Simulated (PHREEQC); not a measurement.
Part of a PHREEQC output (ion-association model, phreeqc.dat) (species under 1e-09 mol/kgw left out):

```
Initial solution 1.

-----------------------------Solution composition------------------------------

	Elements           Molality       Moles

	Cl                5.620e-02   5.620e-02
	Fe(2)             7.600e-02   7.600e-02
	Na                2.000e-04   2.000e-04
	S(6)              7.600e-02   7.600e-02
	Zn                2.800e-02   2.800e-02

----------------------------Description of solution----------------------------

                                       pH  =   5.593      Charge balance
                                       pe  =   4.000
    Specific Conductance (µS/cm,  25°C)  = 10898
                        Density (g/cm³)  =   1.01154
                               Volume (L)  =   1.00379
                        Activity of water  =   0.997
                 Ionic strength (mol/kgw)  =   2.341e-01
                       Mass of water (kg)  =   1.000e+00
                 Total alkalinity (eq/kg)  =  -2.440e-16
                       Temperature (°C)  =  25.00
                  Electrical balance (eq)  =  -3.114e-14
 Percent error, 100*(Cat-|An|)/(Cat+|An|)  =  -0.00
                               Iterations  =   9
                                  Total H  = 1.110124e+02
                                  Total O  = 5.581022e+01

----------------------------Distribution of species----------------------------

                                               Log       Log       Log    mole V
   Species          Molality    Activity  Molality  Activity     Gamma  cm³/mol

   H+              3.227e-06   2.554e-06    -5.491    -5.593    -0.102      0.00
   OH-             5.691e-09   3.950e-09    -8.245    -8.403    -0.159     -3.43
   H2O             5.551e+01   9.967e-01     1.744    -0.001     0.000     18.07
Cl            5.620e-02
   Cl-             5.443e-02   3.831e-02    -1.264    -1.417    -0.153     18.49
   FeCl+           1.101e-03   8.150e-04    -2.958    -3.089    -0.130     (0)
   ZnCl+           6.286e-04   4.441e-04    -3.202    -3.352    -0.151    -14.48
   ZnCl2           1.688e-05   1.782e-05    -4.773    -4.749     0.023    102.03
   ZnOHCl          2.020e-06   2.132e-06    -5.695    -5.671     0.023     (0)
   ZnCl3-          1.084e-06   7.659e-07    -5.965    -6.116    -0.151     15.60
   ZnCl4-2         5.218e-08   1.471e-08    -7.282    -7.832    -0.550    147.63
Fe(2)         7.600e-02
   Fe+2            4.933e-02   1.541e-02    -1.307    -1.812    -0.505    -21.19
   FeSO4           2.557e-02   2.699e-02    -1.592    -1.569     0.023     18.97
   FeCl+           1.101e-03   8.150e-04    -2.958    -3.089    -0.130     (0)
   FeOH+           2.610e-06   1.902e-06    -5.583    -5.721    -0.138     (0)
   FeHSO4+         6.118e-07   4.530e-07    -6.213    -6.344    -0.130     (0)
Na            2.000e-04
   Na+             1.905e-04   1.411e-04    -3.720    -3.851    -0.131     -0.89
   NaSO4-          9.454e-06   6.963e-06    -5.024    -5.157    -0.133     17.91
S(6)          7.600e-02
   SO4-2           3.570e-02   9.847e-03    -1.447    -2.007    -0.559     16.22
   FeSO4           2.557e-02   2.699e-02    -1.592    -1.569     0.023     18.97
   ZnSO4           9.421e-03   9.942e-03    -2.026    -2.003     0.023     21.71
   Zn(SO4)2-2      2.647e-03   7.958e-04    -2.577    -3.099    -0.522     -9.69
   NaSO4-          9.454e-06   6.963e-06    -5.024    -5.157    -0.133     17.91
   HSO4-           3.302e-06   2.445e-06    -5.481    -5.612    -0.130     40.68
   FeHSO4+         6.118e-07   4.530e-07    -6.213    -6.344    -0.130     (0)
Zn            2.800e-02
   Zn+2            1.528e-02   4.307e-03    -1.816    -2.366    -0.550    -24.44
   ZnSO4           9.421e-03   9.942e-03    -2.026    -2.003     0.023     21.71
   Zn(SO4)2-2      2.647e-03   7.958e-04    -2.577    -3.099    -0.522     -9.69
   ZnCl+           6.286e-04   4.441e-04    -3.202    -3.352    -0.151    -14.48
   ZnCl2           1.688e-05   1.782e-05    -4.773    -4.749     0.023    102.03
   ZnOH+           2.489e-06   1.843e-06    -5.604    -5.734    -0.130     (0)
   ZnOHCl          2.020e-06   2.132e-06    -5.695    -5.671     0.023     (0)
   ZnCl3-          1.084e-06   7.659e-07    -5.965    -6.116    -0.151     15.60
   ZnCl4-2         5.218e-08   1.471e-08    -7.282    -7.832    -0.550    147.63
   Zn(OH)2         7.824e-09   8.257e-09    -8.107    -8.083     0.023     (0)

------------------------------Saturation indices-------------------------------

  Phase               SI** log IAP   log K(298 K,   1 atm)

  H2(g)           -19.23    -22.34   -3.10  H2
  H2O(g)           -1.50     -0.00    1.50  H2O
  Halite           -6.84     -5.27    1.57  NaCl
  Melanterite      -1.62     -3.83   -2.21  FeSO4:7H2O
  O2(g)           -44.82    -47.71   -2.89  O2
  Zn(OH)2(e)       -2.68      8.82   11.50  Zn(OH)2

**For a gas, SI = log10(fugacity). Fugacity = pressure * phi / 1 atm.
  For ideal gases, phi = 1.
```

What share of the S does its main species hold, and what mean charge does dissolved S carry?

SO4-2 holds 47 % of the S; over all its species the charge per S is -1.01.

Precipitation was switched off in this run. Rows of some solids may be left out of the saturation table. The pe isn't typed and stays at its default of 4, so the indices of metals, sulfur and redox gases mean little. The printed conductance leaves out ions that have no diffusion coefficient in the database.
